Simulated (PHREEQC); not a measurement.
Part of a PHREEQC output (ion-association model, wateq4f.dat) (species under 1e-09 mol/kgw left out):

```
Initial solution 1.

-----------------------------Solution composition------------------------------

	Elements           Molality       Moles

	Ca                1.400e-04   1.400e-04
	Mg                7.300e-05   7.300e-05
	Na                1.700e-02   1.700e-02
	P                 8.500e-03   8.500e-03
	S(6)              2.130e-04   2.130e-04

----------------------------Description of solution----------------------------

                                       pH  =   8.858      Charge balance
                                       pe  =   4.000
                        Activity of water  =   1.000
                 Ionic strength (mol/kgw)  =   2.525e-02
                       Mass of water (kg)  =   1.000e+00
                 Total alkalinity (eq/kg)  =   8.500e-03
                       Temperature (°C)  =  20.00
                  Electrical balance (eq)  =   2.496e-11
 Percent error, 100*(Cat-|An|)/(Cat+|An|)  =   0.00
                               Iterations  =  10
                                  Total H  = 1.110209e+02
                                  Total O  = 5.554107e+01

----------------------------Distribution of species----------------------------

                                               Log       Log       Log    mole V
   Species          Molality    Activity  Molality  Activity     Gamma  cm³/mol

   OH-             5.720e-06   4.891e-06    -5.243    -5.311    -0.068     (0)
   H+              1.574e-09   1.387e-09    -8.803    -8.858    -0.055      0.00
   H2O             5.551e+01   9.996e-01     1.744    -0.000     0.000     18.05
Ca            1.400e-04
   CaPO4-          6.975e-05   6.037e-05    -4.156    -4.219    -0.063     (0)
   CaHPO4          3.874e-05   3.896e-05    -4.412    -4.409     0.003     (0)
   Ca+2            3.108e-05   1.744e-05    -4.507    -4.758    -0.251     (0)
   CaSO4           3.720e-07   3.741e-07    -6.429    -6.427     0.003     (0)
   CaH2PO4+        4.817e-08   4.169e-08    -7.317    -7.380    -0.063     (0)
   CaOH+           2.401e-09   2.086e-09    -8.620    -8.681    -0.061     (0)
Mg            7.300e-05
   MgPO4-          3.867e-05   3.347e-05    -4.413    -4.475    -0.063     (0)
   MgHPO4          2.153e-05   2.165e-05    -4.667    -4.665     0.003     (0)
   Mg+2            1.260e-05   7.169e-06    -4.900    -5.145    -0.245     (0)
   MgSO4           1.652e-07   1.662e-07    -6.782    -6.779     0.003     (0)
   MgH2PO4+        2.521e-08   2.182e-08    -7.598    -7.661    -0.063     (0)
   MgOH+           1.360e-08   1.185e-08    -7.866    -7.926    -0.060     (0)
Na            1.700e-02
   Na+             1.684e-02   1.452e-02    -1.774    -1.838    -0.065     (0)
   NaHPO4-         1.465e-04   1.268e-04    -3.834    -3.897    -0.063     (0)
   NaSO4-          9.175e-06   7.941e-06    -5.037    -5.100    -0.063     (0)
P             8.500e-03
   HPO4-2          8.061e-03   4.480e-03    -2.094    -2.349    -0.255     (0)
   NaHPO4-         1.465e-04   1.268e-04    -3.834    -3.897    -0.063     (0)
   H2PO4-          1.190e-04   1.030e-04    -3.924    -3.987    -0.063     (0)
   CaPO4-          6.975e-05   6.037e-05    -4.156    -4.219    -0.063     (0)
   CaHPO4          3.874e-05   3.896e-05    -4.412    -4.409     0.003     (0)
   MgPO4-          3.867e-05   3.347e-05    -4.413    -4.475    -0.063     (0)
   MgHPO4          2.153e-05   2.165e-05    -4.667    -4.665     0.003     (0)
   PO4-3           4.930e-06   1.315e-06    -5.307    -5.881    -0.574     (0)
   CaH2PO4+        4.817e-08   4.169e-08    -7.317    -7.380    -0.063     (0)
   MgH2PO4+        2.521e-08   2.182e-08    -7.598    -7.661    -0.063     (0)
S(6)          2.130e-04
   SO4-2           2.033e-04   1.127e-04    -3.692    -3.948    -0.256     (0)
   NaSO4-          9.175e-06   7.941e-06    -5.037    -5.100    -0.063     (0)
   CaSO4           3.720e-07   3.741e-07    -6.429    -6.427     0.003     (0)
   MgSO4           1.652e-07   1.662e-07    -6.782    -6.779     0.003     (0)

------------------------------Saturation indices-------------------------------

  Phase               SI** log IAP   log K(293 K,   1 atm)

  Brucite          -4.61     12.57   17.18  Mg(OH)2
  Epsomite         -6.92     -9.09   -2.18  MgSO4:7H2O
  Gypsum           -4.13     -8.71   -4.58  CaSO4:2H2O
  H2(g)           -25.72    -28.84   -3.13  H2
  H2O(g)           -1.64     -0.00    1.64  H2O
  Hydroxyapatite    7.56      4.59   -2.97  Ca5(PO4)3OH
  Mirabilite       -6.27     -7.63   -1.35  Na2SO4:10H2O
  O2(g)           -33.48    -36.33   -2.85  O2
  Portlandite     -10.23     12.96   23.19  Ca(OH)2
  Thenardite       -7.45     -7.62   -0.17  Na2SO4

**For a gas, SI = log10(fugacity). Fugacity = pressure * phi / 1 atm.
  For ideal gases, phi = 1.
```

Task: What share of the S does its main species hold, and what mean charge does dissolved S carry?

Result: SO4-2 holds 95 % of the S; over all its species the charge per S is -1.95.

Precipitation was switched off in this run. Saturation is exceeded, for instance for Hydroxyapatite; the values hold only as long as no solid forms. H3PO4, which wateq4f.dat lacks, is added to it with the constant of phreeqc.dat. Rows of some solids may be left out of the saturation table. The pe isn't typed and stays at its default of 4, so the indices of metals, sulfur and redox gases mean little.
